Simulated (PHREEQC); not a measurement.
PHREEQC input (ion-association model, phreeqc.dat):

```
SOLUTION 1
  temp 90
  units mol/kgw
  pH 7 charge
  F 0.0039
  Cl 0.298
  Ca 0.13
  Cu(2) 0.019
END
```

Output (species under 1e-12 mol/kgw left out):

```
Initial solution 1.

-----------------------------Solution composition------------------------------

	Elements           Molality       Moles

	Ca                1.300e-01   1.300e-01
	Cl                2.980e-01   2.980e-01
	Cu(2)             1.900e-02   1.900e-02
	F                 3.900e-03   3.900e-03

----------------------------Description of solution----------------------------

                                       pH  =   3.076      Charge balance
                                       pe  =   4.000
    Specific Conductance (µS/cm,  90°C)  = 65752
                        Density (g/cm³)  =   0.97920
                               Volume (L)  =   1.03866
                        Activity of water  =   0.993
                 Ionic strength (mol/kgw)  =   4.197e-01
                       Mass of water (kg)  =   1.000e+00
                 Total alkalinity (eq/kg)  =  -3.900e-03
                       Temperature (°C)  =  90.00
                  Electrical balance (eq)  =  -1.317e-12
 Percent error, 100*(Cat-|An|)/(Cat+|An|)  =  -0.00
                               Iterations  =   8
                                  Total H  = 1.110163e+02
                                  Total O  = 5.550622e+01

----------------------------Distribution of species----------------------------

                                               Log       Log       Log    mole V
   Species          Molality    Activity  Molality  Activity     Gamma  cm³/mol

   H+              1.125e-03   8.394e-04    -2.949    -3.076    -0.127      0.00
   OH-             7.620e-10   4.655e-10    -9.118    -9.332    -0.214     -3.64
   H2O             5.551e+01   9.926e-01     1.744    -0.003     0.000     18.66
Ca            1.300e-01
   Ca+2            1.300e-01   2.896e-02    -0.886    -1.538    -0.652    -17.17
   CaOH+           8.146e-12   5.683e-12   -11.089   -11.245    -0.156     (0)
Cl            2.980e-01
   Cl-             2.832e-01   1.773e-01    -0.548    -0.751    -0.203     17.86
   CuCl+           1.238e-02   7.787e-03    -1.907    -2.109    -0.201     -6.40
   CuCl2           1.199e-03   1.320e-03    -2.921    -2.879     0.042     70.03
   CuCl3-          3.399e-06   2.137e-06    -5.469    -5.670    -0.201     (0)
   CuCl4-2         3.440e-08   6.533e-09    -7.463    -8.185    -0.721     (0)
Cu(2)         1.900e-02
   CuCl+           1.238e-02   7.787e-03    -1.907    -2.109    -0.201     -6.40
   Cu+2            5.380e-03   1.196e-03    -2.269    -2.922    -0.653    -26.90
   CuCl2           1.199e-03   1.320e-03    -2.921    -2.879     0.042     70.03
   CuF+            3.356e-05   2.341e-05    -4.474    -4.631    -0.156     (0)
   CuCl3-          3.399e-06   2.137e-06    -5.469    -5.670    -0.201     (0)
   Cu2(OH)2+2      7.395e-08   1.752e-08    -7.131    -7.757    -0.625     (0)
   CuCl4-2         3.440e-08   6.533e-09    -7.463    -8.185    -0.721     (0)
   CuOH+           2.250e-08   1.415e-08    -7.648    -7.849    -0.201     (0)
   Cu(OH)2         3.173e-11   3.495e-11   -10.499   -10.457     0.042     (0)
F             3.900e-03
   HF              2.764e-03   3.044e-03    -2.559    -2.517     0.042     14.03
   F-              1.079e-03   6.593e-04    -2.967    -3.181    -0.214     -2.19
   CuF+            3.356e-05   2.341e-05    -4.474    -4.631    -0.156     (0)
   HF2-            1.190e-05   8.299e-06    -4.925    -5.081    -0.156     23.05

------------------------------Saturation indices-------------------------------

  Phase               SI** log IAP   log K(363 K,   1 atm)

  Fluorite          2.28     -7.90  -10.18  CaF2
  H2(g)           -14.42    -17.53   -3.12  H2
  H2O(g)           -0.17     -0.00    0.16  H2O
  O2(g)           -36.99    -40.10   -3.11  O2

**For a gas, SI = log10(fugacity). Fugacity = pressure * phi / 1 atm.
  For ideal gases, phi = 1.
```

This is a speciation only: nothing precipitates in the calculation. The solution is supersaturated, for example in Fluorite, so a real one may precipitate; this is no full list. Constants without temperature data keep their 25 °C values here. Rows of some solids may be left out of the saturation table. The pe isn't typed and stays at its default of 4, so the indices of metals, sulfur and redox gases mean little. The printed conductance leaves out ions that have no diffusion coefficient in the database. Solids whose constants lack an enthalpy keep their 25 °C log K in the table.
